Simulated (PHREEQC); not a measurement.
PHREEQC input (ion-association model, wateq4f.dat):

```
SOLUTION_SPECIES
  PO4-3 + 3H+ = H3PO4  # constants of phreeqc.dat
    -log_k 21.721
    -delta_h -10.1 kJ
SOLUTION 1
  temp 30
  units mol/kgw
  pH 7 charge
  Na 0.11
  Si 5.4e-07
  P 0.21
  K 0.63
END
```

Output (species under 1e-10 mol/kgw left out):

```
Initial solution 1.

-----------------------------Solution composition------------------------------

	Elements           Molality       Moles

	K                 6.300e-01   6.300e-01
	Na                1.100e-01   1.100e-01
	P                 2.100e-01   2.100e-01
	Si                5.400e-07   5.400e-07

----------------------------Description of solution----------------------------

                                       pH  =  12.670      Charge balance
                                       pe  =   4.000
                        Activity of water  =   0.982
                 Ionic strength (mol/kgw)  =   1.347e+00
                       Mass of water (kg)  =   1.000e+00
                 Total alkalinity (eq/kg)  =   5.300e-01
                       Temperature (°C)  =  30.00
                  Electrical balance (eq)  =  -2.776e-15
 Percent error, 100*(Cat-|An|)/(Cat+|An|)  =  -0.00
                               Iterations  =  12
                                  Total H  = 1.111420e+02
                                  Total O  = 5.646599e+01

----------------------------Distribution of species----------------------------

                                               Log       Log       Log    mole V
   Species          Molality    Activity  Molality  Activity     Gamma  cm³/mol

   OH-             1.198e-01   6.651e-02    -0.922    -1.177    -0.255     (0)
   H2O             5.551e+01   9.818e-01     1.744    -0.008     0.000     18.09
K             6.300e-01
   K+              6.286e-01   3.657e-01    -0.202    -0.437    -0.235     (0)
   KHPO4-          1.369e-03   8.737e-04    -2.864    -3.059    -0.195     (0)
Na            1.100e-01
   Na+             1.097e-01   8.037e-02    -0.960    -1.095    -0.135     (0)
   NaHPO4-         3.008e-04   1.920e-04    -3.522    -3.717    -0.195     (0)
P             2.100e-01
   PO4-3           2.002e-01   2.853e-03    -0.698    -2.545    -1.846     (0)
   HPO4-2          8.105e-03   1.225e-03    -2.091    -2.912    -0.821     (0)
   KHPO4-          1.369e-03   8.737e-04    -2.864    -3.059    -0.195     (0)
   NaHPO4-         3.008e-04   1.920e-04    -3.522    -3.717    -0.195     (0)
   H2PO4-          6.424e-09   4.101e-09    -8.192    -8.387    -0.195     (0)
Si            5.400e-07
   H2SiO4-2        3.262e-07   5.419e-08    -6.486    -7.266    -0.780     (0)
   H3SiO4-         2.137e-07   1.241e-07    -6.670    -6.906    -0.236     (0)
   H4SiO4          1.114e-10   1.519e-10    -9.953    -9.819     0.135     (0)

------------------------------Saturation indices-------------------------------

  Phase               SI** log IAP   log K(303 K,   1 atm)

  Chalcedony       -6.31     -9.80   -3.49  SiO2
  Cristobalite     -6.28     -9.80   -3.52  SiO2
  H2(g)           -33.34    -36.51   -3.17  H2
  H2O(g)           -1.39     -0.01    1.38  H2O
  O2(g)           -14.86    -17.78   -2.93  O2
  Quartz           -5.89     -9.80   -3.91  SiO2
  Silicagel        -6.84     -9.80   -2.96  SiO2
  SiO2(a)          -7.13     -9.80   -2.67  SiO2

**For a gas, SI = log10(fugacity). Fugacity = pressure * phi / 1 atm.
  For ideal gases, phi = 1.
```

This is a speciation only: nothing precipitates in the calculation. Caution: at this ionic strength the ion-association model is outside its range; a Pitzer model would be the better tool where its parameters exist. Complexes and solids missing from the database can't appear. H3PO4, which wateq4f.dat lacks, is added to it with the constant of phreeqc.dat. Rows of some solids may be left out of the saturation table. The pe isn't typed and stays at its default of 4, so the indices of metals, sulfur and redox gases mean little.
